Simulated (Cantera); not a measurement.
A closed system holds: 1 mol Si, 0.77 mol NH3, 19 mol CO, at 42.8 Torr.

Equilibrium computed with Cantera from the NASA thermochemical tables; the gas is ideal and each condensed phase is pure. Candidate condensed phases: C, C6H6, C7H8, C8H18, H2O, Si, SiC, SiO2, Si2N2O, Si3N4; 151 gas species. Equilibrium is a limit: real reactors are often held back by kinetics, nucleation or transport.

Task: At 1575 °C, list the 6 most abundant gas species with their mole fractions, and the condensed phases.

Result: CO 0.900, H2 0.0559, SiO 0.0244, N2 0.0187, H 0.000525, HCN 0.000121. Condensed: SiC(s).
